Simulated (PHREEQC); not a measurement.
Make-up at 55 °C: 12 mmol/kgw HF, 0.62 mmol/kgw H2SiF6 and 0.59 mmol/kgw H2SO4. Closed to the air; pH follows from the charge balance.

Equilibrium calculation in PHREEQC: ion-association model, phreeqc.dat.

Give the saturation index SI = log(IAP/K) of Chalcedony (SiO2), SiO2(a) (SiO2), Quartz (SiO2), before anything precipitates. Which could form?

Chalcedony -1.78; SiO2(a) -2.53; Quartz -1.43. All of them are undersaturated. (pH 2.48.)

At this temperature some constants are extrapolated from 25 °C, and those without enthalpy data are left unchanged. SiF6-2 is the database's only silicon fluoride.

A positive SI says that a solid can form, not how fast.
